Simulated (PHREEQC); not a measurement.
PHREEQC input (ion-association model, wateq4f.dat):

```
SOLUTION_MASTER_SPECIES
  Tma  Tma+  0  Tma  74.145  # tetramethylammonium, taken as a free cation
SOLUTION_SPECIES
  Tma+ = Tma+
    -log_k 0
    -gamma 4.0 0
  PO4-3 + 3H+ = H3PO4  # constants of phreeqc.dat
    -log_k 21.721
    -delta_h -10.1 kJ
SOLUTION 1
  temp 25
  units mmol/kgw
  pH 7 charge
  P 2.7
  Na 5.4
  Tma 0.036
END
```

Output (species under 1e-12 mol/kgw left out):

```
Initial solution 1.

-----------------------------Solution composition------------------------------

	Elements           Molality       Moles

	Na                5.400e-03   5.400e-03
	P                 2.700e-03   2.700e-03
	Tma               3.600e-05   3.600e-05

----------------------------Description of solution----------------------------

                                       pH  =   9.545      Charge balance
                                       pe  =   4.000
                        Activity of water  =   1.000
                 Ionic strength (mol/kgw)  =   8.101e-03
                       Mass of water (kg)  =   1.000e+00
                 Total alkalinity (eq/kg)  =   2.736e-03
                       Temperature (°C)  =  25.00
                  Electrical balance (eq)  =  -1.601e-12
 Percent error, 100*(Cat-|An|)/(Cat+|An|)  =  -0.00
                               Iterations  =   8
                                  Total H  = 1.110152e+02
                                  Total O  = 5.551706e+01

----------------------------Distribution of species----------------------------

                                               Log       Log       Log    mole V
   Species          Molality    Activity  Molality  Activity     Gamma  cm³/mol

   OH-             3.861e-05   3.508e-05    -4.413    -4.455    -0.042     (0)
   H+              3.102e-10   2.853e-10    -9.508    -9.545    -0.036      0.00
   H2O             5.551e+01   9.999e-01     1.744    -0.000     0.000     18.07
Na            5.400e-03
   Na+             5.381e-03   4.902e-03    -2.269    -2.310    -0.040     (0)
   NaHPO4-         1.930e-05   1.762e-05    -4.714    -4.754    -0.040     (0)
P             2.700e-03
   HPO4-2          2.665e-03   1.844e-03    -2.574    -2.734    -0.160     (0)
   NaHPO4-         1.930e-05   1.762e-05    -4.714    -4.754    -0.040     (0)
   H2PO4-          9.281e-06   8.472e-06    -5.032    -5.072    -0.040     (0)
   PO4-3           6.673e-06   2.913e-06    -5.176    -5.536    -0.360     (0)
Tma           3.600e-05
   Tma+            3.600e-05   3.275e-05    -4.444    -4.485    -0.041     (0)

------------------------------Saturation indices-------------------------------

  Phase               SI** log IAP   log K(298 K,   1 atm)

  H2(g)           -27.09    -30.24   -3.15  H2
  H2O(g)           -1.51     -0.00    1.51  H2O
  O2(g)           -29.01    -31.90   -2.89  O2

**For a gas, SI = log10(fugacity). Fugacity = pressure * phi / 1 atm.
  For ideal gases, phi = 1.
```

This is a speciation only: nothing precipitates in the calculation. Species that the database lacks are ignored. (CH3)4N+ isn't in the database: it is added as a free cation with an ion size of 4 Å. H3PO4, which wateq4f.dat lacks, is added to it with the constant of phreeqc.dat. Rows of some solids may be left out of the saturation table. The pe isn't typed and stays at its default of 4, so the indices of metals, sulfur and redox gases mean little.
